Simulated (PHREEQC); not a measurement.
Make-up at 29 °C: 0.024 mol/kgw Pb(NO3)2, 0.0018 mol/kgw ZnCl2 and 9.6e-05 mol/kgw NaH2PO4. Closed to the air; pH follows from the charge balance.

The numbers come from PHREEQC with the ion-association model, wateq4f.dat.

Question: The ionic strength comes out as 0.0662 mol/kgw. What activity coefficients do Pb2OH+3, ZnCl+, NO3-, Cl-, H+ get?

Answer: Pb2OH+3 0.14, ZnCl+ 0.80, NO3- 0.79, Cl- 0.79, H+ 0.84.

This is a speciation only: nothing precipitates in the calculation. Examples of supersaturated solids here: Clpyromorphite, Hxypyromorphite. Others may be too. Species that the database lacks are ignored. H3PO4, which wateq4f.dat lacks, is added to it with the constant of phreeqc.dat. The database has no phosphate complexes of Pb, Zn.
